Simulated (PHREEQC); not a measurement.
Part of a PHREEQC output (ion-association model with the Debye-Hückel limiting law, phreeqc.dat) (species under 1e-09 mol/kgw left out):

```
Initial solution 1.

-----------------------------Solution composition------------------------------

	Elements           Molality       Moles

	C(4)              2.141e-05   2.141e-05  Equilibrium with CO2(g)
	Cl                6.100e-02   6.100e-02
	Li                1.760e-01   1.760e-01
	Na                6.800e-02   6.800e-02
	S(6)              1.220e-01   1.220e-01

----------------------------Description of solution----------------------------

                                       pH  =   1.672      Charge balance
                                       pe  =   4.000
    Specific Conductance (µS/cm,  10°C)  = 21363
                        Density (g/cm³)  =   1.01341
                               Volume (L)  =   1.00328
                        Activity of water  =   0.992
                 Ionic strength (mol/kgw)  =   3.789e-01
                       Mass of water (kg)  =   1.000e+00
                 Total alkalinity (eq/kg)  =  -6.100e-02
                       Total CO2 (mol/kg)  =   2.141e-05
                       Temperature (°C)  =  10.00
                  Electrical balance (eq)  =   1.920e-10
 Percent error, 100*(Cat-|An|)/(Cat+|An|)  =   0.00
                               Iterations  =  16
                                  Total H  = 1.110734e+02
                                  Total O  = 5.599426e+01

----------------------------Distribution of species----------------------------

                                               Log       Log       Log    mole V
   Species          Molality    Activity  Molality  Activity     Gamma  cm³/mol

   H+              4.305e-02   2.126e-02    -1.366    -1.672    -0.306      0.00
   H2O             5.551e+01   9.921e-01     1.744    -0.003     0.000     18.02
C(4)          2.141e-05
   CO2             2.141e-05   2.141e-05    -4.669    -4.669     0.000     33.66
Cl            6.100e-02
   Cl-             6.100e-02   3.012e-02    -1.215    -1.521    -0.306     17.86
Li            1.760e-01
   Li+             1.716e-01   8.475e-02    -0.765    -1.072    -0.306     -0.47
   LiSO4-          4.363e-03   2.154e-03    -2.360    -2.667    -0.306     (0)
Na            6.800e-02
   Na+             6.625e-02   3.271e-02    -1.179    -1.485    -0.306     -1.64
   NaSO4-          1.749e-03   8.638e-04    -2.757    -3.064    -0.306     19.11
S(6)          1.220e-01
   SO4-2           9.794e-02   5.823e-03    -1.009    -2.235    -1.226     13.66
   HSO4-           1.795e-02   8.864e-03    -1.746    -2.052    -0.306     39.36
   LiSO4-          4.363e-03   2.154e-03    -2.360    -2.667    -0.306     (0)
   NaSO4-          1.749e-03   8.638e-04    -2.757    -3.064    -0.306     19.11

------------------------------Saturation indices-------------------------------

  Phase               SI** log IAP   log K(283 K,   1 atm)

  CO2(g)           -3.40     -4.67   -1.27  CO2	 Pressure   0.0 atm, phi 1.000
  H2(g)           -11.37    -14.43   -3.05  H2
  H2O(g)           -1.91     -0.00    1.91  H2O
  Halite           -4.56     -3.01    1.56  NaCl
  O2(g)           -65.87    -68.63   -2.77  O2

**For a gas, SI = log10(fugacity). Fugacity = pressure * phi / 1 atm.
  For ideal gases, phi = 1.
```

Question: What share of the Li does its main species hold, and what mean charge does dissolved Li carry?

Answer: Li+ holds 98 % of the Li; over all its species the charge per Li is 0.95.

This is a speciation only: nothing precipitates in the calculation. Species that the database lacks are ignored. Away from 25 °C the constants follow the database's enthalpies or fits; those with neither stay at their 25 °C values. Rows of some solids may be left out of the saturation table. The pe isn't typed and stays at its default of 4, so the indices of metals, sulfur and redox gases mean little. Solids whose constants lack an enthalpy keep their 25 °C log K in the table.
